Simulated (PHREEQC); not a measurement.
**City or well water: speciation**

Model water analysis in mg/L, 25 °C, pH 6.78, pe 2.3: Na 129; K 9.02; Ca 81.8; Mg 34.1; Cl 222; S(6) as SO4 175; Alkalinity as HCO3 175; Ba 2.75.

Valence states are taken as typed.

Model: ion-association model, wateq4f.dat, run in PHREEQC.

Precipitation was switched off in this run.

Q: What ionic strength, charge-balance error does the model give?

A: ionic strength 0.0165 mol/kgw; charge-balance error 0.0 %.

Q: In which forms is C present?

A: HCO3- 74 %, CO2 24 %, CaHCO3+ 1.0 %, MgHCO3+ 0.7 % of the C.

The solution is supersaturated, for example in Barite, so a real one may precipitate; this is no full list. Species that the database lacks are ignored.
